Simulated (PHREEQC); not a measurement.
Part of a PHREEQC output (ion-association model, wateq4f.dat) (species under 1e-09 mol/kgw left out):

```
Initial solution 1.

-----------------------------Solution composition------------------------------

	Elements           Molality       Moles

	As(5)             3.000e-02   3.000e-02
	Cl                1.219e-01   1.219e-01
	Na                6.190e-02   6.190e-02

----------------------------Description of solution----------------------------

                                       pH  =   1.284      Charge balance
                                       pe  =   4.000
                        Activity of water  =   0.995
                 Ionic strength (mol/kgw)  =   1.255e-01
                       Mass of water (kg)  =   1.000e+00
                 Total alkalinity (eq/kg)  =  -9.000e-02
                       Temperature (°C)  =  20.00
                  Electrical balance (eq)  =  -6.875e-13
 Percent error, 100*(Cat-|An|)/(Cat+|An|)  =  -0.00
                               Iterations  =   9
                                  Total H  = 1.111624e+02
                                  Total O  = 5.562622e+01

----------------------------Distribution of species----------------------------

                                               Log       Log       Log    mole V
   Species          Molality    Activity  Molality  Activity     Gamma  cm³/mol

   H+              6.357e-02   5.196e-02    -1.197    -1.284    -0.088      0.00
   H2O             5.551e+01   9.953e-01     1.744    -0.002     0.000     18.05
As(5)         3.000e-02
   H3AsO4          2.643e-02   2.720e-02    -1.578    -1.565     0.013     (0)
   H2AsO4-         3.575e-03   2.754e-03    -2.447    -2.560    -0.113     (0)
   HAsO4-2         1.018e-08   3.587e-09    -7.992    -8.445    -0.453     (0)
Cl            1.219e-01
   Cl-             1.219e-01   9.130e-02    -0.914    -1.040    -0.126     (0)
Na            6.190e-02
   Na+             6.190e-02   4.773e-02    -1.208    -1.321    -0.113     (0)

------------------------------Saturation indices-------------------------------

  Phase               SI** log IAP   log K(293 K,   1 atm)

  As2O5(cr)       -11.45     -3.12    8.32  As2O5
  H2(g)           -10.57    -13.70   -3.13  H2
  H2O(g)           -1.64     -0.00    1.64  H2O
  Halite           -3.93     -2.36    1.57  NaCl
  O2(g)           -63.78    -66.63   -2.85  O2

**For a gas, SI = log10(fugacity). Fugacity = pressure * phi / 1 atm.
  For ideal gases, phi = 1.
```

### Question
What share of the As does its main species hold, and what mean charge does dissolved As carry?

### Answer
H3AsO4 holds 88 % of the As; over all its species the charge per As is -0.12.

Precipitation was switched off in this run. Rows of some solids may be left out of the saturation table. The pe isn't typed and stays at its default of 4, so the indices of metals, sulfur and redox gases mean little.
